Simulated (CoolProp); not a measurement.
The fluid at 182.03 K and 12 MPa flows at 1 m/s in a round tube of 25 mm bore and 1.5 µm roughness, fully developed (64/Re and Nu = 3.66 if laminar; Colebrook and Gnielinski if turbulent). The same conditions are run with several fluids, on thermodynamics alone (safety and materials aside).

Computed with CoolProp (reference Helmholtz-energy equation of state of each fluid (CHF3 (R23): Penoncello 2003; propane: Lemmon 2009; R152A: Outcalt 1996; CF4 (R14): Platzer 1990; R142b: Lemmon 2006)). The equations of Platzer and Polt are older, rougher fits.

| fluid | Reynolds number | Darcy friction factor | pressure drop (Pa/m) | heat-transfer coefficient (W/(m² K)) | mass flow (kg/h) |
|---|---|---|---|---|---|
| CHF3 (R23) | ? | 0.0185 | 556 | 2420 | ? |
| propane | 39400 | ? | 286 | 1550 | 1140 |
| R152A | 28000 | 0.0240 | 554 | 1500 | 2040 |
| CF4 (R14) | 240000 | ? | 457 | 2110 | 2580 |
| R142b | 25200 | 0.0246 | 679 | ? | ? |

### Question
Fill in the missing entries.

### Answer

- CHF3 (R23), Reynolds number: 95300
- CHF3 (R23), mass flow (kg/h): 2660
- propane, Darcy friction factor: 0.0222
- CF4 (R14), Darcy friction factor: 0.0156
- R142b, heat-transfer coefficient (W/(m² K)): 1150
- R142b, mass flow (kg/h): 2440

Transport values come from each fluid's own correlations; those of R152A, CF4 (R14), R142b are estimates that may be off by 10 % or more.
